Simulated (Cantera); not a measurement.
Input (Python, Cantera) and output of one run.

```python
import numpy as np
import cantera as ct

gas_names = """
    NH3 OH N H2O2
""".split()
cond_names = """
    V2O3(s) V2O3(L) VO(s) VO(L) VN(s) V(cr) V(L)
""".split()


# ... load() reads the species with a 1 bar reference pressure and builds the phases ...
species = {s.name: s for s in load("nasa_gas.yaml", gas_names) + load("nasa_condensed.yaml", cond_names)}
# Each term lists the table entries of one substance; the one whose range holds T is used.
reactions = {
    'NH3(g) + 3 V2O3 = 3 OH(g) + 6 VO + N(g)':
        [(-1, ['NH3']), (-3, ['V2O3(s)', 'V2O3(L)']), (3, ['OH']), (6, ['VO(s)', 'VO(L)']), (1, ['N'])],
    '2 VN + 3 H2O2(g) + 2 V = 2 NH3(g) + 2 V2O3':
        [(-2, ['VN(s)']), (-3, ['H2O2']), (-2, ['V(cr)', 'V(L)']), (2, ['NH3']), (2, ['V2O3(s)', 'V2O3(L)'])],
}


def pick(names, T):
    return next(species[n] for n in names if species[n].thermo.min_temp <= T <= species[n].thermo.max_temp)


results = []
for label, terms in reactions.items():
    print(label)
    print("     T/K   dH/kJ  dS/(J/K)   dG/kJ   log10 K")
    for T in [300, 2100, 2125, 2150, 2175, 2200]:
        used = [(nu, pick(names, T)) for nu, names in terms]
        dH = sum(nu * s.thermo.h(T) for nu, s in used) / 1e6
        dS = sum(nu * s.thermo.s(T) for nu, s in used) / 1e3
        dG = dH - T * dS / 1e3
        logK = -dG * 1e6 / (ct.gas_constant * T * np.log(10))
        results.append((label, T, dH, dS, dG, logK, [s.name for _, s in used]))
        print(f"{T:8g} {dH:8.1f} {dS:8.1f} {dG:8.1f} {logK:8.2f}")
```

It prints:

```
NH3(g) + 3 V2O3 = 3 OH(g) + 6 VO + N(g)
     T/K   dH/kJ  dS/(J/K)   dG/kJ   log10 K
     300   1702.4    451.8   1566.8  -272.81
    2100   2035.1    623.6    725.4   -18.04
    2125   2032.8    622.6    709.8   -17.45
    2150   2030.5    621.5    694.3   -16.87
    2175   2028.1    620.4    678.8   -16.30
    2200   2025.6    619.2    663.3   -15.75
2 VN + 3 H2O2(g) + 2 V = 2 NH3(g) + 2 V2O3
     T/K   dH/kJ  dS/(J/K)   dG/kJ   log10 K
     300  -1686.2   -253.9  -1610.0   280.32
    2100  -1615.7   -183.2  -1230.9    30.62
    2125  -1614.4   -182.6  -1226.3    30.14
    2150  -1613.0   -182.0  -1221.8    29.68
    2175  -1611.7   -181.3  -1217.2    29.23
    2200  -1656.0   -201.6  -1212.5    28.79
```

Source: NASA polynomial tables (part measured, part estimated), evaluated in Cantera. VN, VO: taken at fixed stoichiometry. Condensed species are held in their standard states even where they would react or evaporate.
